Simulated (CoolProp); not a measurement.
The fluid at 428.3 K and 2.88 MPa is throttled through a valve to 1.48 MPa with no heat exchange. The same conditions are run with several fluids, on thermodynamics alone (safety and materials aside).

The numbers come from the reference Helmholtz-energy equation of state of each fluid (fluoroethane (R161): Wu 2012; chloromethane (R40): Thol 2014; 1-butene: Lemmon 2005; dry air: Lemmon 2000; R134a: Tillner-Roth 1994) in CoolProp. Blends and air are pseudo-pure fits.

### Question
Rank fluoroethane (R161), chloromethane (R40), 1-butene, dry air, R134a by temperature change (K), highest first.

### Answer
dry air (-1.2), R134a (-10.5), fluoroethane (R161) (-10.6), 1-butene (-16.3), chloromethane (R40) (-17.6)

```csv
fluid,final density (kg/m³)
fluoroethane (R161),22.2
chloromethane (R40),24.0
1-butene,28.6
dry air,12.0
R134a,47.8
```
